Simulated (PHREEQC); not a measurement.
Consider water at 25 °C with 0.11 mol HF, 0.23 mol (CH3)4NF, 0.08 mol H2SiF6 and 0.00024 mol H3PO4 per kg of water. Closed to the air; pH follows from the charge balance.

All values are PHREEQC results (ion-association model, phreeqc.dat), not measurements.

Precipitation was switched off in this run.

Question: Order these F species by the share of F that they hold, largest first: HF2-, F-, SiF6-2, HF.

Answer: SiF6-2 (59 %), HF (28 %), HF2- (8.7 %), F- (5.1 %)

The pH is 2.23 and the ionic strength 0.318 mol/kgw. (CH3)4N+ isn't in the database: it is added as a free cation with an ion size of 4 Å. SiF6-2 is the database's only silicon fluoride.
